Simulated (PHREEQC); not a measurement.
PHREEQC input (ion-association model, phreeqc.dat):

```
SOLUTION 1
  temp 15
  units mmol/kgw
  pH 7 charge
  S(6) 0.97
  Na 0.97
  N(-3) 41
  Cl 0.15
  K 0.15
END
```

Output (species under 1e-08 mol/kgw left out):

```
Initial solution 1.

-----------------------------Solution composition------------------------------

	Elements           Molality       Moles

	Cl                1.500e-04   1.500e-04
	K                 1.500e-04   1.500e-04
	N(-3)             4.100e-02   4.100e-02
	Na                9.700e-04   9.700e-04
	S(6)              9.700e-04   9.700e-04

----------------------------Description of solution----------------------------

                                       pH  =  11.022      Charge balance
                                       pe  =   4.000
    Specific Conductance (µS/cm,  15°C)  = 319
                        Density (g/cm³)  =   0.99895
                               Volume (L)  =   1.00188
                        Activity of water  =   0.999
                 Ionic strength (mol/kgw)  =   3.533e-03
                       Mass of water (kg)  =   1.000e+00
                 Total alkalinity (eq/kg)  =   4.003e-02
                       Temperature (°C)  =  15.00
                  Electrical balance (eq)  =  -8.495e-13
 Percent error, 100*(Cat-|An|)/(Cat+|An|)  =  -0.00
                               Iterations  =   8
                                  Total H  = 1.111374e+02
                                  Total O  = 5.551061e+01

----------------------------Distribution of species----------------------------

                                               Log       Log       Log    mole V
   Species          Molality    Activity  Molality  Activity     Gamma  cm³/mol

   OH-             5.085e-04   4.768e-04    -3.294    -3.322    -0.028     -4.60
   H2O             5.551e+01   9.993e-01     1.744    -0.000     0.000     18.03
Cl            1.500e-04
   Cl-             1.500e-04   1.407e-04    -3.824    -3.852    -0.028     17.70
K             1.500e-04
   K+              1.494e-04   1.401e-04    -3.826    -3.854    -0.028      8.66
   KSO4-           6.478e-07   6.088e-07    -6.189    -6.216    -0.027     33.80
N(-3)         4.100e-02
   NH3             3.952e-02   3.955e-02    -1.403    -1.403     0.000     23.89
   NH4+            1.465e-03   1.372e-03    -2.834    -2.863    -0.028     17.60
   NH4SO4-         1.395e-05   1.309e-05    -4.855    -4.883    -0.028     34.16
Na            9.700e-04
   Na+             9.666e-04   9.077e-04    -3.015    -3.042    -0.027     -2.05
   NaSO4-          3.359e-06   3.157e-06    -5.474    -5.501    -0.027     14.17
S(6)          9.700e-04
   SO4-2           9.520e-04   7.410e-04    -3.021    -3.130    -0.109     12.98
   NH4SO4-         1.395e-05   1.309e-05    -4.855    -4.883    -0.028     34.16
   NaSO4-          3.359e-06   3.157e-06    -5.474    -5.501    -0.027     14.17
   KSO4-           6.478e-07   6.088e-07    -6.189    -6.216    -0.027     33.80

------------------------------Saturation indices-------------------------------

  Phase               SI** log IAP   log K(288 K,   1 atm)

  H2(g)           -30.08    -33.15   -3.07  H2
  H2O(g)           -1.77     -0.00    1.77  H2O
  Halite           -8.46     -6.89    1.56  NaCl
  NH3(g)           -3.42     -1.40    2.01  NH3
  O2(g)           -26.61    -29.42   -2.81  O2
  Sylvite          -8.55     -7.71    0.85  KCl

**For a gas, SI = log10(fugacity). Fugacity = pressure * phi / 1 atm.
  For ideal gases, phi = 1.
```

No solid was allowed to form. Rows of some solids may be left out of the saturation table. The pe isn't typed and stays at its default of 4, so the indices of metals, sulfur and redox gases mean little. Solids whose constants lack an enthalpy keep their 25 °C log K in the table.
